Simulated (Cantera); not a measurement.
## Dilute partial oxidation

An isothermal, constant-pressure homogeneous reactor starts with C2H4 : O2 : N2 = 0.0065 : 0.008 : 1 (molar parts), at 1223 K and 4.93 atm.

Cantera simulation using GRI-Mech 3.0 (53 species, 325 reactions); the numbers are that mechanism's predictions, not measurements. GRI-Mech 3.0 was tuned for natural gas; its chemistry of ethylene as a main component is partial and can be far from experiment.

```tsv
t (s)	x C2H4	x O2	x CH2	x HO2	x CH3
6.00e-5	0.00641	0.00789	<1e-12	1.08e-10	6.51e-11
0.000143	0.00641	0.00789	<1e-12	2.79e-9	1.63e-9
0.000340	0.00640	0.00788	1.27e-10	3.21e-6	1.97e-6
0.000811	0.00342	0.00459	9.43e-8	1.26e-5	2.77e-5
0.00193	0.00224	0.00283	3.13e-8	4.84e-6	1.55e-5
0.00460	0.00155	0.00169	1.37e-8	2.08e-6	9.08e-6
0.0110	0.00106	0.000915	5.80e-9	8.37e-7	5.01e-6
0.0261	0.000741	0.000453	2.07e-9	2.95e-7	2.56e-6
0.0621	0.000529	0.000212	6.52e-10	9.09e-8	1.26e-6
0.148	0.000386	9.50e-5	1.98e-10	2.44e-8	6.09e-7
0.353	0.000288	3.99e-5	5.96e-11	5.72e-9	2.97e-7
0.840	0.000224	1.51e-5	1.67e-11	1.16e-9	1.47e-7
2.00	0.000186	4.77e-6	4.00e-12	2.04e-10	7.81e-8
```
x: mole fraction; the columns are a selection and need not sum to one.

Equilibrium at this temperature and pressure: C2H4 <1e-12, O2 <1e-12, CH2 <1e-12, HO2 <1e-12, CH3 1.43e-12 (gas phase only).
